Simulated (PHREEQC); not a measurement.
Part of a PHREEQC output (ion-association model, phreeqc.dat) (species under 1e-09 mol/kgw left out):

```
Initial solution 1.

-----------------------------Solution composition------------------------------

	Elements           Molality       Moles

	Ca                7.620e-03   7.620e-03
	Cl                4.740e-03   4.740e-03
	F                 1.580e-04   1.580e-04
	K                 1.160e-04   1.160e-04
	Mg                2.390e-03   2.390e-03
	Na                2.750e-04   2.750e-04
	S(6)              1.910e-02   1.910e-02

----------------------------Description of solution----------------------------

                                       pH  =   1.950
                                       pe  =   9.800
    Specific Conductance (µS/cm,  15°C)  = 5087
                        Density (g/cm³)  =   1.00116
                               Volume (L)  =   1.00124
                        Activity of water  =   0.999
                 Ionic strength (mol/kgw)  =   4.715e-02
                       Mass of water (kg)  =   1.000e+00
                 Total alkalinity (eq/kg)  =  -1.880e-02
                       Temperature (°C)  =  15.00
                  Electrical balance (eq)  =  -3.888e-03
 Percent error, 100*(Cat-|An|)/(Cat+|An|)  =  -6.58
                               Iterations  =   4
                                  Total H  = 1.110312e+02
                                  Total O  = 5.558262e+01

----------------------------Distribution of species----------------------------

                                               Log       Log       Log    mole V
   Species          Molality    Activity  Molality  Activity     Gamma  cm³/mol

   H+              1.308e-02   1.122e-02    -1.884    -1.950    -0.066      0.00
   H2O             5.551e+01   9.992e-01     1.744    -0.000     0.000     18.03
Ca            7.620e-03
   Ca+2            5.325e-03   2.585e-03    -2.274    -2.588    -0.314    -17.84
   CaSO4           2.127e-03   2.150e-03    -2.672    -2.667     0.005      7.06
   CaHSO4+         1.681e-04   1.391e-04    -3.774    -3.857    -0.082     (0)
Cl            4.740e-03
   Cl-             4.740e-03   3.890e-03    -2.324    -2.410    -0.086     17.84
F             1.580e-04
   HF              1.447e-04   1.463e-04    -3.839    -3.835     0.005     11.97
   F-              1.268e-05   1.037e-05    -4.897    -4.984    -0.087     -1.35
   MgF+            5.638e-07   4.662e-07    -6.249    -6.331    -0.083    -10.47
   HF2-            6.431e-09   5.320e-09    -8.192    -8.274    -0.082     21.65
   NaF             1.317e-09   1.332e-09    -8.880    -8.876     0.005      6.83
K             1.160e-04
   K+              1.127e-04   9.235e-05    -3.948    -4.035    -0.087      8.78
   KSO4-           3.283e-06   2.739e-06    -5.484    -5.562    -0.079     33.93
Mg            2.390e-03
   Mg+2            1.652e-03   8.207e-04    -2.782    -3.086    -0.304    -20.99
   MgSO4           7.370e-04   7.450e-04    -3.133    -3.128     0.005      5.40
   MgF+            5.638e-07   4.662e-07    -6.249    -6.331    -0.083    -10.47
Na            2.750e-04
   Na+             2.687e-04   2.231e-04    -3.571    -3.651    -0.081     -1.82
   NaSO4-          6.348e-06   5.295e-06    -5.197    -5.276    -0.079     15.53
   NaF             1.317e-09   1.332e-09    -8.880    -8.876     0.005      6.83
S(6)          1.910e-02
   SO4-2           1.065e-02   5.056e-03    -1.973    -2.296    -0.323     13.53
   HSO4-           5.410e-03   4.475e-03    -2.267    -2.349    -0.082     39.61
   CaSO4           2.127e-03   2.150e-03    -2.672    -2.667     0.005      7.06
   MgSO4           7.370e-04   7.450e-04    -3.133    -3.128     0.005      5.40
   CaHSO4+         1.681e-04   1.391e-04    -3.774    -3.857    -0.082     (0)
   NaSO4-          6.348e-06   5.295e-06    -5.197    -5.276    -0.079     15.53
   KSO4-           3.283e-06   2.739e-06    -5.484    -5.562    -0.079     33.93

------------------------------Saturation indices-------------------------------

  Phase               SI** log IAP   log K(288 K,   1 atm)

  Fluorite         -1.83    -12.56  -10.73  CaF2
  Gypsum           -0.30     -4.88   -4.58  CaSO4:2H2O
  H2(g)           -23.53    -26.61   -3.07  H2
  H2O(g)           -1.77     -0.00    1.77  H2O
  Halite           -7.62     -6.06    1.56  NaCl
  O2(g)           -39.70    -42.51   -2.81  O2
  Sylvite          -7.29     -6.44    0.85  KCl

**For a gas, SI = log10(fugacity). Fugacity = pressure * phi / 1 atm.
  For ideal gases, phi = 1.
```

**Question.** What share of the S does its main species hold, and what mean charge does dissolved S carry?

**Answer.** SO4-2 holds 56 % of the S; over all its species the charge per S is -1.39.

This is a speciation only: nothing precipitates in the calculation. Complexes and solids missing from the database can't appear. Rows of some solids may be left out of the saturation table. Solids whose constants lack an enthalpy keep their 25 °C log K in the table.
